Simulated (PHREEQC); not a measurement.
Part of a PHREEQC output (ion-association model, wateq4f.dat) (species under 1e-09 mol/kgw left out):

```
Initial solution 1.

-----------------------------Solution composition------------------------------

	Elements           Molality       Moles

	Cs                2.200e-02   2.200e-02
	F                 1.229e-01   1.229e-01
	S(6)              1.100e-02   1.100e-02
	Si                1.900e-04   1.900e-04
	Tma               2.900e-03   2.900e-03

----------------------------Description of solution----------------------------

                                       pH  =   2.201      Charge balance
                                       pe  =   4.000
                        Activity of water  =   0.997
                 Ionic strength (mol/kgw)  =   4.048e-02
                       Mass of water (kg)  =   1.000e+00
                 Total alkalinity (eq/kg)  =  -1.200e-01
                       Temperature (°C)  =  25.00
                  Electrical balance (eq)  =  -3.036e-18
 Percent error, 100*(Cat-|An|)/(Cat+|An|)  =  -0.00
                               Iterations  =  19
                                  Total H  = 1.111317e+02
                                  Total O  = 5.555022e+01

----------------------------Distribution of species----------------------------

                                               Log       Log       Log    mole V
   Species          Molality    Activity  Molality  Activity     Gamma  cm³/mol

   H+              7.295e-03   6.291e-03    -2.137    -2.201    -0.064      0.00
   H2O             5.551e+01   9.975e-01     1.744    -0.001     0.000     18.07
Cs            2.200e-02
   Cs+             2.200e-02   1.833e-02    -1.658    -1.737    -0.079     (0)
F             1.229e-01
   HF              7.587e-02   7.658e-02    -1.120    -1.116     0.004     (0)
   H2F2            1.514e-02   1.528e-02    -1.820    -1.816     0.004     (0)
   F-              9.834e-03   8.117e-03    -2.007    -2.091    -0.083     (0)
   HF2-            2.889e-03   2.385e-03    -2.539    -2.623    -0.083     (0)
   SiF6-2          1.900e-04   9.338e-05    -3.721    -4.030    -0.309     (0)
S(6)          1.100e-02
   SO4-2           8.092e-03   3.962e-03    -2.092    -2.402    -0.310     (0)
   HSO4-           2.908e-03   2.423e-03    -2.536    -2.616    -0.079     (0)
Si            1.900e-04
   SiF6-2          1.900e-04   9.338e-05    -3.721    -4.030    -0.309     (0)
Tma           2.900e-03
   Tma+            2.900e-03   2.406e-03    -2.538    -2.619    -0.081     (0)

------------------------------Saturation indices-------------------------------

  Phase               SI** log IAP   log K(298 K,   1 atm)

  Chalcedony       -9.31    -12.86   -3.55  SiO2
  Cristobalite     -9.28    -12.86   -3.59  SiO2
  H2(g)           -12.40    -15.55   -3.15  H2
  H2O(g)           -1.51     -0.00    1.51  H2O
  O2(g)           -58.38    -61.28   -2.89  O2
  Quartz           -8.88    -12.86   -3.98  SiO2
  Silicagel        -9.85    -12.86   -3.02  SiO2
  SiO2(a)         -10.15    -12.86   -2.71  SiO2

**For a gas, SI = log10(fugacity). Fugacity = pressure * phi / 1 atm.
  For ideal gases, phi = 1.
```

What share of the S does its main species hold, and what mean charge does dissolved S carry?

SO4-2 holds 74 % of the S; over all its species the charge per S is -1.74.

This is a speciation only: nothing precipitates in the calculation. Complexes and solids missing from the database can't appear. (CH3)4N+ isn't in the database: it is added as a free cation with an ion size of 4 Å. wateq4f.dat counts part of the HF as a dimer, H2F2, which phreeqc.dat doesn't know; its constant is uncertain. SiF6-2 is the database's only silicon fluoride. Rows of some solids may be left out of the saturation table. The pe isn't typed and stays at its default of 4, so the indices of metals, sulfur and redox gases mean little.
